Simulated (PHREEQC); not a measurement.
Predominance of As at 25 °C: total As 0.003 mol/kgw, in an inert sodium salt; pH is set by adding NaOH or an inert acid, and the ionic strength runs from 0.0100 to 0.16 mol/kgw over the map. No CO2 enters from the air. The second axis is pe, inside the stability field of water, with full redox equilibrium. Only these solids could form: Arsenolite, As_native.  Each point names the form that holds most of the As.

Model: ion-association model, wateq4f.dat, run in PHREEQC.

Q: At pe = 2, how does the predominant form change with pH (grid from 1 to 13, step 1)?

A: As_native (solid) at pH 1; H3AsO3 (aq) at pH 2 to 5; H2AsO4- at pH 6 to 7; HAsO4-2 at pH 8 to 11; AsO4-3 at pH 12 to 13.

Q: At pe = 4, how does the predominant form change with pH (grid from 1 to 13, step 1)?

A: H3AsO3 (aq) at pH 1 to 4; H2AsO4- at pH 5 to 7; HAsO4-2 at pH 8 to 11; AsO4-3 at pH 12 to 13.

Phases and species missing from the database can't appear, and slow reactions may keep a real system off this map.
